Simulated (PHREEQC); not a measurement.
PHREEQC input (ion-association model, wateq4f.dat):

```
SOLUTION_SPECIES
  PO4-3 + 3H+ = H3PO4  # constants of phreeqc.dat
    -log_k 21.721
    -delta_h -10.1 kJ
SOLUTION 1
  temp 25
  units mol/kgw
  pH 7 charge
  P 0.28
  K 0.013
  Cl 0.013
  Na 0.013
END
```

Output (species under 1e-08 mol/kgw left out):

```
Initial solution 1.

-----------------------------Solution composition------------------------------

	Elements           Molality       Moles

	Cl                1.300e-02   1.300e-02
	K                 1.300e-02   1.300e-02
	Na                1.300e-02   1.300e-02
	P                 2.800e-01   2.800e-01

----------------------------Description of solution----------------------------

                                       pH  =   1.455      Charge balance
                                       pe  =   4.000
                        Activity of water  =   0.994
                 Ionic strength (mol/kgw)  =   6.766e-02
                       Mass of water (kg)  =   1.000e+00
                 Total alkalinity (eq/kg)  =  -2.670e-01
                       Temperature (°C)  =  25.00
                  Electrical balance (eq)  =  -1.640e-10
 Percent error, 100*(Cat-|An|)/(Cat+|An|)  =  -0.00
                               Iterations  =  12
                                  Total H  = 1.118394e+02
                                  Total O  = 5.662622e+01

----------------------------Distribution of species----------------------------

                                               Log       Log       Log    mole V
   Species          Molality    Activity  Molality  Activity     Gamma  cm³/mol

   H+              4.166e-02   3.505e-02    -1.380    -1.455    -0.075      0.00
   H2O             5.551e+01   9.939e-01     1.744    -0.003     0.000     18.07
Cl            1.300e-02
   Cl-             1.300e-02   1.030e-02    -1.886    -1.987    -0.101     (0)
K             1.300e-02
   K+              1.300e-02   1.030e-02    -1.886    -1.987    -0.101     (0)
Na            1.300e-02
   Na+             1.300e-02   1.047e-02    -1.886    -1.980    -0.094     (0)
P             2.800e-01
   H3PO4           2.253e-01   2.289e-01    -0.647    -0.640     0.007     (0)
   H2PO4-          5.466e-02   4.435e-02    -1.262    -1.353    -0.091     (0)
   HPO4-2          1.849e-07   7.855e-08    -6.733    -7.105    -0.372     (0)

------------------------------Saturation indices-------------------------------

  Phase               SI** log IAP   log K(298 K,   1 atm)

  H2(g)           -10.91    -14.06   -3.15  H2
  H2O(g)           -1.51     -0.00    1.51  H2O
  Halite           -5.55     -3.97    1.58  NaCl
  O2(g)           -61.37    -64.26   -2.89  O2

**For a gas, SI = log10(fugacity). Fugacity = pressure * phi / 1 atm.
  For ideal gases, phi = 1.
```

This is a speciation only: nothing precipitates in the calculation. H3PO4, which wateq4f.dat lacks, is added to it with the constant of phreeqc.dat. Rows of some solids may be left out of the saturation table. The pe isn't typed and stays at its default of 4, so the indices of metals, sulfur and redox gases mean little.
